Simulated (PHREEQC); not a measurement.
Part of a PHREEQC output (ion-association model, phreeqc.dat) (species under 1e-09 mol/kgw left out):

```
Initial solution 1.

-----------------------------Solution composition------------------------------

	Elements           Molality       Moles

	Cu(2)             8.200e-01   8.200e-01
	N(5)              1.640e+00   1.640e+00
	Na                1.040e-03   1.040e-03
	S(6)              5.200e-04   5.200e-04

----------------------------Description of solution----------------------------

                                       pH  =   3.374      Charge balance
                                       pe  =   4.000
    Specific Conductance (µS/cm,  92°C)  = 206390
                        Density (g/cm³)  =   1.07687
                               Volume (L)  =   1.07152
                        Activity of water  =   0.958
                 Ionic strength (mol/kgw)  =   2.460e+00
                       Mass of water (kg)  =   1.000e+00
                 Total alkalinity (eq/kg)  =   6.390e-14
                       Temperature (°C)  =  92.00
                  Electrical balance (eq)  =   4.719e-13
 Percent error, 100*(Cat-|An|)/(Cat+|An|)  =   0.00
                               Iterations  =  12
                                  Total H  = 1.110137e+02
                                  Total O  = 6.042891e+01

----------------------------Distribution of species----------------------------

                                               Log       Log       Log    mole V
   Species          Molality    Activity  Molality  Activity     Gamma  cm³/mol

   H+              6.095e-04   4.229e-04    -3.215    -3.374    -0.159      0.00
   OH-             2.025e-09   9.662e-10    -8.694    -9.015    -0.321      0.18
   H2O             5.551e+01   9.582e-01     1.744    -0.019     0.000     18.69
Cu(2)         8.200e-01
   Cu+2            8.191e-01   1.086e-01    -0.087    -0.964    -0.877    -25.14
   CuSO4           3.055e-04   5.383e-04    -3.515    -3.269     0.246     17.34
   Cu2(OH)2+2      3.040e-04   6.060e-04    -3.517    -3.218     0.300     (0)
   CuOH+           4.845e-06   2.462e-06    -5.315    -5.609    -0.294     (0)
   Cu(OH)2         6.614e-09   1.165e-08    -8.180    -7.934     0.246     (0)
N(5)          1.640e+00
   NO3-            1.640e+00   7.252e-01     0.215    -0.140    -0.354     33.35
Na            1.040e-03
   Na+             1.040e-03   8.484e-04    -2.983    -3.071    -0.088      1.45
   NaSO4-          1.728e-07   1.000e-07    -6.762    -7.000    -0.237     26.09
S(6)          5.200e-04
   CuSO4           3.055e-04   5.383e-04    -3.515    -3.269     0.246     17.34
   SO4-2           2.110e-04   1.663e-05    -3.676    -4.779    -1.103     25.09
   HSO4-           3.342e-06   3.971e-06    -5.476    -5.401     0.075     43.35
   NaSO4-          1.728e-07   1.000e-07    -6.762    -7.000    -0.237     26.09

------------------------------Saturation indices-------------------------------

  Phase               SI** log IAP   log K(365 K,   1 atm)

  H2(g)           -15.02    -18.13   -3.11  H2
  H2O(g)           -0.15     -0.02    0.13  H2O
  O2(g)           -35.38    -38.49   -3.11  O2

**For a gas, SI = log10(fugacity). Fugacity = pressure * phi / 1 atm.
  For ideal gases, phi = 1.
```

Task: What share of the S does its main species hold, and what mean charge does dissolved S carry?

Result: CuSO4 holds 59 % of the S; over all its species the charge per S is -0.82.

No solid was allowed to form. Ionic strength above about 0.7 mol/kgw puts this run outside the model's range. Species that the database lacks are ignored. Away from 25 °C the constants follow the database's enthalpies or fits; those with neither stay at their 25 °C values. Rows of some solids may be left out of the saturation table. The pe isn't typed and stays at its default of 4, so the indices of metals, sulfur and redox gases mean little. Solids whose constants lack an enthalpy keep their 25 °C log K in the table.
